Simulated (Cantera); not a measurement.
Standard-state values (1 bar) from the NASA 1993 polynomials, evaluated with Cantera. Values are per mole of reaction as written; species without (g) are pure solids or liquids, kept so even where they would boil at 1 bar.

2 Pb(g) + NO2(g) → 2 PbO(g) + N(g), with ΔH° = 188.7 kJ and ΔS° = 42.5 J/K at 300 K.

Problem. How far is the shortcut ΔG° ≈ ΔH°(300 K) − T·ΔS°(300 K) from the full temperature-dependent value at 773, 973, 1173, 1373, 1573 K?

Solution. 
| T (K) | shortcut (kJ) | full (kJ) | difference (kJ) | difference in log10 K |
|---|---|---|---|---|
| 773 | 155.8 | 154.2 | 1.7 | -0.11 |
| 973 | 147.3 | 144.6 | 2.8 | -0.15 |
| 1173 | 138.8 | 134.9 | 3.9 | -0.17 |
| 1373 | 130.3 | 125.3 | 5.0 | -0.19 |
| 1573 | 121.8 | 115.8 | 6.1 | -0.20 |
The shortcut ignores the heat-capacity change of the reaction.
